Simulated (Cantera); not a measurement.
## Adiabatic ignition

An adiabatic, constant-volume homogeneous reactor starts with 13.8 % C2H4, 17.2 % O2, 68.9 % N2, 0.103 % H2, at 1800 K and 1.01 bar.

Cantera simulation using GRI-Mech 3.0 (53 species, 325 reactions); the numbers are that mechanism's predictions, not measurements. GRI-Mech 3.0 was tuned for natural gas; its chemistry of ethylene as a main component is partial and can be far from experiment. Above 3000 K some thermodynamic fits are extrapolated.

| t (s) | T (K) | P (bar) | x C2H4 | x O2 | x CH3 | x OH | x CO |
|---|---|---|---|---|---|---|---|
| 4.00e-6 | 1799 | 1.01 | 0.137 | 0.172 | 7.74e-5 | 9.26e-6 | 0.000115 |
| 1.16e-5 | 2996 | 2.01 | 0.000148 | 0.0122 | 0.00389 | 0.00488 | 0.158 |
| 3.38e-5 | 3165 | 2.24 | 7.45e-9 | 2.80e-5 | 1.91e-5 | 0.00271 | 0.210 |
| 9.82e-5 | 3042 | 2.18 | <1e-12 | 6.28e-5 | 4.17e-10 | 0.00372 | 0.209 |
| 0.000285 | 3016 | 2.16 | <1e-12 | 7.51e-5 | 2.33e-10 | 0.00399 | 0.209 |
| 0.000830 | 3016 | 2.16 | <1e-12 | 7.58e-5 | 2.29e-10 | 0.00400 | 0.209 |
| 0.00241 | 3016 | 2.16 | <1e-12 | 7.59e-5 | 2.29e-10 | 0.00400 | 0.209 |
| 0.00701 | 3016 | 2.16 | <1e-12 | 7.59e-5 | 2.29e-10 | 0.00400 | 0.209 |
| 0.0204 | 3016 | 2.16 | <1e-12 | 7.59e-5 | 2.29e-10 | 0.00400 | 0.209 |
| 0.0592 | 3016 | 2.16 | <1e-12 | 7.59e-5 | 2.29e-10 | 0.00400 | 0.209 |
| 0.172 | 3016 | 2.16 | <1e-12 | 7.59e-5 | 2.29e-10 | 0.00400 | 0.209 |
| 0.500 | 3016 | 2.16 | <1e-12 | 7.59e-5 | 2.29e-10 | 0.00400 | 0.209 |
x: mole fraction; the columns are a selection and need not sum to one.

| Property | Result |
|---|---|
| time of steepest temperature rise | 10.8 µs |
| temperature at 0.500 s | 3016 K |
| equilibrium temperature | 3016 K |
| x(C2H4) at 0.500 s | <1e-12 (gas-phase equilibrium <1e-12) |
| x(O2) at 0.500 s | 7.59e-5 (gas-phase equilibrium 7.59e-5) |
| x(CH3) at 0.500 s | 2.29e-10 (gas-phase equilibrium 2.48e-10) |
